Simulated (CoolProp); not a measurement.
A single-stage vapour-compression cycle with the fluid: evaporating at 311.15 K (dew point), condensing at 355.15 K (bubble point), superheat 5 K, subcooling 0 K, compressor efficiency 0.6, no pressure losses. The same conditions are run with several fluids, on thermodynamics alone (safety and materials aside).

The numbers come from the reference Helmholtz-energy equation of state of each fluid (isopentane: Lemmon 2006; acetone: Lemmon 2006; n-perfluorohexane: Gao 2022; R1234ze(E): Thol 2016; tetrahydrofuran: Fiedler 2023; ammonia: Gao 2020) in CoolProp.

Rank isopentane, acetone, n-perfluorohexane, R1234ze(E), tetrahydrofuran, ammonia by cooling COP, highest first.

tetrahydrofuran (3.77), acetone (3.74), isopentane (3.36), ammonia (3.34), R1234ze(E) (2.82), n-perfluorohexane (2.69)

| fluid | pressure ratio | discharge temperature (K) | refrigerating effect (kJ/kg) | volumetric capacity (kJ/m³) |
|---|---|---|---|---|
| isopentane | 3.38 | 360.0 | 235 | 969 |
| acetone | 4.36 | 397.8 | 429 | 513 |
| n-perfluorohexane | 4.35 | 355.1 | 45.4 | 305 |
| R1234ze(E) | 2.89 | 368.3 | 93.2 | 3480 |
| tetrahydrofuran | 4.46 | 392.2 | 360 | 372 |
| ammonia | 2.94 | 438.8 | 895 | 9880 |

The compression ends wet for: n-perfluorohexane.
